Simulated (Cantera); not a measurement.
A Cantera script and its output.

```python
import numpy as np
import cantera as ct

gas = ct.Solution("gri30.yaml")
gas.TPX = 1275, 200000, {'C2H4': 0.019, 'O2': 0.0041, 'N2': 1}
reactor = ct.IdealGasConstPressureReactor(gas, energy="off", clone=False)
net = ct.ReactorNet([reactor])
net.rtol, net.atol = 1e-08, 1e-18
show = ['C2H4', 'O2', 'NO', 'N2O', 'H2O']
times = np.geomspace(1e-06, 6, 15)

steps = ct.SolutionArray(gas, extra=["t"])
rows = []
print(f"{'t/s':>10s}{'T/K':>9s}{'P/Pa':>11s}" + "".join(f"{s:>11s}" for s in show))
for t in times:
    while net.time < t:
        t_next = net.step()
        steps.append(gas.state, t=t_next)
    rows.append([np.interp(t, steps.t, y) for y in (steps.T, steps.P, *steps(*show).X.T)])
    print(f"{t:10.3e}{rows[-1][0]:9.1f}{rows[-1][1]:11.4g}" + "".join(f"{x:11.3e}" for x in rows[-1][2:]))
rate = np.gradient(steps.T, steps.t)
print("integrator steps:", len(steps.t))
if steps.T.max() > steps.T[0] + 200:
    print(f"time of steepest temperature rise: {steps.t[rate.argmax()]:.4e} s")
gas.TPX = 1275, 200000, {'C2H4': 0.019, 'O2': 0.0041, 'N2': 1}
gas.equilibrate("TP")
print(f"equilibrium (TP): T = {gas.T:.1f} K  " + "  ".join(f"{s} {gas[s].X[0]:.3e}" for s in show))
```

Result:

```
       t/s      T/K       P/Pa       C2H4         O2         NO        N2O        H2O
 1.000e-06   1275.0      2e+05  1.857e-02  4.007e-03  5.400e-24  1.027e-17  2.446e-15
 3.049e-06   1275.0      2e+05  1.857e-02  4.007e-03  8.889e-23  3.180e-17  5.311e-14
 9.296e-06   1275.0      2e+05  1.857e-02  4.007e-03  1.563e-21  1.017e-16  9.022e-13
 2.834e-05   1275.0      2e+05  1.857e-02  4.007e-03  3.679e-20  3.858e-16  1.449e-11
 8.642e-05   1275.0      2e+05  1.857e-02  4.007e-03  2.164e-18  5.869e-15  6.574e-10
 2.635e-04   1275.0      2e+05  1.843e-02  3.939e-03  5.224e-12  4.321e-11  1.101e-05
 8.034e-04   1275.0      2e+05  1.426e-02  1.697e-03  6.994e-09  1.079e-09  8.478e-04
 2.449e-03   1275.0      2e+05  1.193e-02  6.434e-04  5.585e-09  1.562e-09  1.270e-03
 7.468e-03   1275.0      2e+05  1.007e-02  2.158e-04  2.866e-09  1.726e-09  1.427e-03
 2.277e-02   1275.0      2e+05  8.096e-03  6.034e-05  1.541e-09  1.671e-09  1.471e-03
 6.943e-02   1275.0      2e+05  5.988e-03  1.371e-05  1.093e-09  1.393e-09  1.479e-03
 2.117e-01   1275.0      2e+05  4.052e-03  2.398e-06  9.643e-10  8.741e-10  1.477e-03
 6.454e-01   1275.0      2e+05  2.457e-03  1.902e-07  8.878e-10  2.544e-10  1.472e-03
 1.968e+00   1275.0      2e+05  1.621e-03  1.042e-09  7.427e-10  7.196e-12  1.465e-03
 6.000e+00   1275.0      2e+05  1.520e-03  1.010e-15  4.506e-10  4.936e-16  1.449e-03
integrator steps: 2003
equilibrium (TP): T = 1275.0 K  C2H4 3.481e-04  O2 1.268e-28  NO 9.094e-18  N2O 9.479e-22  H2O 4.834e-09
```

Cantera simulation using GRI-Mech 3.0 (53 species, 325 reactions); the numbers are that mechanism's predictions, not measurements. GRI-Mech 3.0 was tuned for natural gas; its chemistry of ethylene as a main component is partial and can be far from experiment. GRI-Mech 3.0 stops at C3 and has no aromatics, soot or wall deposition, so with more carbon than oxygen in the feed, carbon stays in small species such as C2H2 where larger ones or solid carbon would form.
